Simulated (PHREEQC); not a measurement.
H3PO4 is added in steps, without added water, to 1 kg of water holding 4.2 mmol/kgw Cu(BF4)2, 0.87 mmol/kgw HBF4 and 44 mmol/kgw Na2SO4, at 20 °C. Oxygen is held at 0.21 atm. The system is closed to CO2. Only these solids could form: Tenorite, Brochantite, Antlerite, Cu3(PO4)2:3H2O, Mirabilite, Chalcanthite, CuF2:2H2O.

Base run: PHREEQC, ion-association model, wateq4f.dat. Each further column changes one thing. The table gives pH.

```json
[
 {"H3PO4 added (mol)": "0", "base": "2.99", "HBF4 left out": "3.08", "diluted 10-fold with water": "3.16", "Na2SO4 from 0.044 to 0.0484 mol/kgw": "3.00", "no solid may form": "2.99"},
 {"H3PO4 added (mol)": "0.001698", "base": "2.86", "HBF4 left out": "2.93", "diluted 10-fold with water": "…", "Na2SO4 from 0.044 to 0.0484 mol/kgw": "2.87", "no solid may form": "2.86"},
 {"H3PO4 added (mol)": "0.003152", "base": "2.76", "HBF4 left out": "2.83", "diluted 10-fold with water": "…", "Na2SO4 from 0.044 to 0.0484 mol/kgw": "2.77", "no solid may form": "2.76"},
 {"H3PO4 added (mol)": "0.00485", "base": "2.67", "HBF4 left out": "2.73", "diluted 10-fold with water": "…", "Na2SO4 from 0.044 to 0.0484 mol/kgw": "2.68", "no solid may form": "2.67"},
 {"H3PO4 added (mol)": "0.006548", "base": "2.60", "HBF4 left out": "2.64", "diluted 10-fold with water": "2.46", "Na2SO4 from 0.044 to 0.0484 mol/kgw": "2.61", "no solid may form": "2.60"},
 {"H3PO4 added (mol)": "0.008002", "base": "2.54", "HBF4 left out": "2.58", "diluted 10-fold with water": "…", "Na2SO4 from 0.044 to 0.0484 mol/kgw": "2.55", "no solid may form": "2.54"},
 {"H3PO4 added (mol)": "0.0097", "base": "2.49", "HBF4 left out": "2.52", "diluted 10-fold with water": "2.34", "Na2SO4 from 0.044 to 0.0484 mol/kgw": "2.50", "no solid may form": "2.49"}
]
```

Problem. What belongs in the gaps?

Solution. 
- 0.001698, diluted 10-fold with water: 2.85
- 0.003152, diluted 10-fold with water: 2.69
- 0.00485, diluted 10-fold with water: 2.56
- 0.008002, diluted 10-fold with water: 2.40

H3PO4, which wateq4f.dat lacks, is added to it with the constant of phreeqc.dat. Real BF4- forms and hydrolyses slowly; the run takes it at equilibrium. The database has no phosphate complexes of Cu.
